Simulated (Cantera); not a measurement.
Input (Python, Cantera) and output of one run.

```python
import numpy as np
import cantera as ct

gas_names = """
    Hg O O3
""".split()
cond_names = """
    HgO(s) Hg(cr) Hg(L)
""".split()


def load(file, names, dense=False):
    # The tables refer to 1 bar. Condensed volumes are neglected.
    table = {s.name: s for s in ct.Species.list_from_file(file)}
    out = []
    for n in names:
        d = dict(table[n].input_data)
        d["thermo"] = dict(d["thermo"], **{"reference-pressure": 1e5})
        if dense:
            d["equation-of-state"] = {"model": "constant-volume", "density": "1e6 g/cm^3"}
        out.append(ct.Species.from_dict(d))
    return out


species = {s.name: s for s in load("nasa_gas.yaml", gas_names) + load("nasa_condensed.yaml", cond_names)}
# Each term lists the table entries of one substance; the one whose range holds T is used.
reactions = {
    'HgO = Hg(g) + O(g)':
        [(-1, ['HgO(s)']), (1, ['Hg']), (1, ['O'])],
    'O3(g) + 3 Hg = 3 HgO':
        [(-1, ['O3']), (-3, ['Hg(cr)', 'Hg(L)']), (3, ['HgO(s)'])],
}


def pick(names, T):
    return next(species[n] for n in names if species[n].thermo.min_temp <= T <= species[n].thermo.max_temp)


results = []
for label, terms in reactions.items():
    print(label)
    print("     T/K   dH/kJ  dS/(J/K)   dG/kJ   log10 K")
    for T in [300, 450, 500, 550, 600, 650, 700]:
        used = [(nu, pick(names, T)) for nu, names in terms]
        dH = sum(nu * s.thermo.h(T) for nu, s in used) / 1e6
        dS = sum(nu * s.thermo.s(T) for nu, s in used) / 1e3
        dG = dH - T * dS / 1e3
        logK = -dG * 1e6 / (ct.gas_constant * T * np.log(10))
        results.append((label, T, dH, dS, dG, logK, [s.name for _, s in used]))
        print(f"{T:8g} {dH:8.1f} {dS:8.1f} {dG:8.1f} {logK:8.2f}")
```

Result:

```
HgO = Hg(g) + O(g)
     T/K   dH/kJ  dS/(J/K)   dG/kJ   log10 K
     300    401.3    265.7    321.6   -56.00
     450    400.6    263.8    281.9   -32.72
     500    400.2    262.9    268.7   -28.07
     550    399.7    261.9    255.6   -24.27
     600    399.1    260.9    242.5   -21.11
     650    398.4    259.9    229.5   -18.44
     700    397.7    258.9    216.5   -16.16
O3(g) + 3 Hg = 3 HgO
     T/K   dH/kJ  dS/(J/K)   dG/kJ   log10 K
     300   -414.1   -256.2   -337.3    58.72
     450   -411.7   -249.7   -299.3    34.74
     500   -410.5   -247.2   -286.9    29.97
     550   -409.1   -244.6   -274.6    26.08
     600   -407.6   -242.0   -262.4    22.85
     650   -406.1   -239.5   -250.4    20.12
     700   -404.4   -237.0   -238.5    17.79
```

Cantera with NASA thermochemical tables; ideal gases at 1 bar, condensed phases pure. Condensed species are held in their standard states even where they would react or evaporate.
